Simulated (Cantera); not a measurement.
Mixture: 4.94 % C2H4, 20.0 % O2, 75.1 % N2, equivalence ratio 0.74, at 19.7 atm, adiabatic and at constant pressure. Ignition delay is the time to a rise of 400 K.

Detailed kinetics in Cantera: GRI-Mech 3.0 (53 species, 325 reactions). GRI-Mech 3.0 was tuned for natural gas; its chemistry of ethylene as a main component is partial and can be far from experiment. The pressure lies above the range GRI-Mech 3.0 was tuned for (to about 10 atm).

Problem. Predict: delay at 1323 K; delay at 1473 K; delay at 1623 K; delay at 1773 K; delay at 1923 K; apparent activation energy between 1773 and 1923 K.

Solution. 
```json
{
 "delay at 1323 K": "83.8 µs",
 "delay at 1473 K": "6.90 µs",
 "delay at 1623 K": "1.97 µs",
 "delay at 1773 K": "0.997 µs",
 "delay at 1923 K": "0.617 µs",
 "apparent activation energy between 1773 and 1923 K": "91 kJ/mol"
}
```
